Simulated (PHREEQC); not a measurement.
Solution (25 °C): 0.12 mol/kgw NiCl2 and 0.063 mol/kgw NaCl. Closed to the air; pH follows from the charge balance.

Equilibrium calculation in PHREEQC: ion-association model, wateq4f.dat.

### Question
Give the saturation index SI = log(IAP/K) of Halite (NaCl), Ni(OH)2 (Ni(OH)2), before anything precipitates. Which could form?

### Answer
Halite -3.67; Ni(OH)2 -0.97. All of them are undersaturated. (pH 5.70.)

A positive SI says that a solid can form, not how fast.
